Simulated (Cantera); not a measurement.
A perfectly stirred reactor is fed with CH4 : H2O = 1 : 0.6 (molar parts), at 7500 Torr; it is held at 1775 K, and followed from long to short residence time.

Detailed kinetics in Cantera: GRI-Mech 3.0 (53 species, 325 reactions). GRI-Mech 3.0 stops at C3 and has no aromatics, soot or wall deposition, so with more carbon than oxygen in the feed, carbon stays in small species such as C2H2 where larger ones or solid carbon would form.

**Question.** What does this change do: pressure from 7500 Torr to 1430 Torr?

**Answer.** 
| quantity | before | after |
|---|---|---|
| x(CH4) at τ = 2.30 s | 0.0745 | 0.0256 |
| x(H2O) at τ = 2.30 s | 0.0207 | 0.0286 |
| x(CO2) at τ = 2.30 s | 0.00150 | 0.00180 |
| x(H2O2) at τ = 2.30 s | <1e-12 | <1e-12 |
| x(CH2CO) at τ = 2.30 s | 3.70e-6 | 4.22e-6 |
| x(CH4) at τ = 63.0 ms | 0.106 | 0.0797 |
| x(H2O) at τ = 63.0 ms | 0.146 | 0.175 |
| x(CO2) at τ = 63.0 ms | 0.00550 | 0.00415 |
| x(H2O2) at τ = 63.0 ms | 1.25e-12 | 1.62e-12 |
| x(CH2CO) at τ = 63.0 ms | 2.34e-5 | 4.16e-5 |

**Question.** What does this change do: temperature 1775 to 1548 K?

**Answer.** 
```csv
quantity,before,after
x(CH4) at τ = 2.30 s,0.0745,0.260
x(H2O) at τ = 2.30 s,0.0207,0.185
x(CO2) at τ = 2.30 s,0.00150,0.0111
x(H2O2) at τ = 2.30 s,<1e-12,<1e-12
x(CH2CO) at τ = 2.30 s,3.70e-6,7.69e-6
x(CH4) at τ = 63.0 ms,0.106,0.342
x(H2O) at τ = 63.0 ms,0.146,0.309
x(CO2) at τ = 63.0 ms,0.00550,0.000871
x(H2O2) at τ = 63.0 ms,1.25e-12,<1e-12
x(CH2CO) at τ = 63.0 ms,2.34e-5,1.98e-5
```

**Question.** What does this change do: pressure from 7500 Torr to 100.0 Torr?

**Answer.** 
```json
[
 {"quantity": "x(CH4) at τ = 2.30 s", "before": "0.0745", "after": "0.0204"},
 {"quantity": "x(H2O) at τ = 2.30 s", "before": "0.0207", "after": "0.0624"},
 {"quantity": "x(CO2) at τ = 2.30 s", "before": "0.00150", "after": "0.00324"},
 {"quantity": "x(H2O2) at τ = 2.30 s", "before": "<1e-12", "after": "<1e-12"},
 {"quantity": "x(CH2CO) at τ = 2.30 s", "before": "3.70e-6", "after": "1.41e-5"},
 {"quantity": "x(CH4) at τ = 63.0 ms", "before": "0.106", "after": "0.112"},
 {"quantity": "x(H2O) at τ = 63.0 ms", "before": "0.146", "after": "0.228"},
 {"quantity": "x(CO2) at τ = 63.0 ms", "before": "0.00550", "after": "0.00178"},
 {"quantity": "x(H2O2) at τ = 63.0 ms", "before": "1.25e-12", "after": "1.96e-12"},
 {"quantity": "x(CH2CO) at τ = 63.0 ms", "before": "2.34e-5", "after": "8.50e-5"}
]
```
